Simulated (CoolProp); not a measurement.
A single-stage vapour-compression cycle with R1123: evaporating at 219.15 K (dew point), condensing at 286.15 K (bubble point), superheat 0 K, subcooling 0 K, compressor efficiency 0.9, no pressure losses. Each further row changes one setting.

Model: reference Helmholtz-energy equation of state, Akasaka 2020, in CoolProp.

| case | cooling COP | pressure ratio | discharge temperature (K) | refrigerating effect (kJ/kg) | volumetric capacity (kJ/m³) |
|---|---|---|---|---|---|
| as stated | 1.99 | 10.7 | 317.4 | 126 | 865 |
| evaporating temperature 224.15 K | 2.26 | 8.52 | 313.7 | 129 | 1100 |
| condensing temperature 281.15 K | 2.25 | 9.39 | 311.0 | 134 | 918 |
| subcooling 5 K | 2.11 | 10.7 | 317.4 | 134 | 919 |
| superheat 10 K | 2.00 | 10.7 | 327.8 | 134 | 869 |
| compressor efficiency 0.8 | 1.77 | 10.7 | 325.1 | 126 | 865 |
